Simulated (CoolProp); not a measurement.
A single-stage vapour-compression cycle with 1-butene: evaporating at 256.15 K (dew point), condensing at 299.15 K (bubble point), superheat 0 K, subcooling 0 K, compressor efficiency 0.8, no pressure losses. Each further row changes one setting.

The numbers come from the reference Helmholtz-energy equation of state, Lemmon 2005 in CoolProp. It is a short technical equation, of lower accuracy than the large ones.

| case | cooling COP | pressure ratio | discharge temperature (K) | refrigerating effect (kJ/kg) | volumetric capacity (kJ/m³) |
|---|---|---|---|---|---|
| as stated | 4.06 | 4.68 | 312.9 | 307 | 546 |
| evaporating temperature 261.15 K | 4.77 | 3.80 | 310.5 | 313 | 677 |
| condensing temperature 294.15 K | 4.70 | 4.01 | 307.0 | 318 | 567 |
| subcooling 5 K | 4.21 | 4.68 | 312.9 | 318 | 567 |
| superheat 10 K | 4.07 | 4.68 | 323.2 | 321 | 548 |
| compressor efficiency 0.7 | 3.55 | 4.68 | 319.2 | 307 | 546 |
